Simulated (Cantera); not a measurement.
Feed: 1 mol FeS2, 0.35 mol SO2, a varied amount of O2, held at 0.250 bar.

These are equilibrium values from Cantera (NASA tables, ideal gas, pure condensed phases), not measurements of a reactor. Candidate condensed phases: Fe, FeO, FeS, FeSO4, FeS2, Fe2O3, Fe2(SO4)3, Fe3O4, S; 12 gas species. Metal and sulfide melt together well below either melting point, which pure phases cannot show. Mutual solubility and eutectic melting of coexisting phases are not modelled. The tables' stoichiometric FeO is somewhat more stable than real wüstite, so its field is too wide. FeO, FeS: taken at fixed stoichiometry. Equilibrium is a limit: real reactors are often held back by kinetics, nucleation or transport.

### Question
What condenses at these points (T in K, n(O2) in mol): (1525, 2.5); (825, 1.3); (1425, 1.3); (1425, 0.91); (1025, 2.5); (1425, 2.1); (1025, 1.3); (1425, 0.52)?

### Answer
| T (K) | n(O2) in mol | condensed phases | Fe condensed (%) |
|---|---|---|---|
| 1525 | 2.5 | FeO + Fe3O4 | 100.0 |
| 825 | 1.3 | FeS2 + Fe3O4 | 100.0 |
| 1425 | 1.3 | FeO + FeS | 100.0 |
| 1425 | 0.91 | FeO + FeS | 100.0 |
| 1025 | 2.5 | Fe3O4 | 100.0 |
| 1425 | 2.1 | FeO | 100.0 |
| 1025 | 1.3 | FeS + Fe3O4 | 100.0 |
| 1425 | 0.52 | FeS | 100.0 |
